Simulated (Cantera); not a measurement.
Input: 1 mol TiCl4, 0.24 mol NH3, 17 mol N2, held at 2148.15 K and 100000 Pa.

Method: chemical equilibrium by Gibbs-energy minimisation in Cantera with the NASA 1993 tables (ideal gas, pure condensed phases). The tables' values for TiCl2 are old estimates; treat these amounts as uncertain. Kinetics and transport are ignored.

```csv
species,before,after
N2,0.904,0.913
HCl,0.0371,0.0345
TiCl4,0.0116,0.0285
TiCl3,0.0395,0.0218
Cl2,2.11e-5,9.07e-8
Cl,0.00574,3.27e-5
TiCl2,0.00171,4.74e-5
H,8.24e-5,2.37e-6
H2,0.000390,0.00198
"TiN(s), mol",0,0.0594
```
Gas species are given as mole fractions.

Name the change that produced these shifts.
A) temperature from 2148.15 K to 1598.15 K
B) temperature from 2148.15 K to 1923 K
C) NH3 from 0.24 to 36 mol
D) NH3 from 0.24 to 0.59 mol

A, temperature from 2148.15 K to 1598.15 K. TiN: taken at fixed stoichiometry
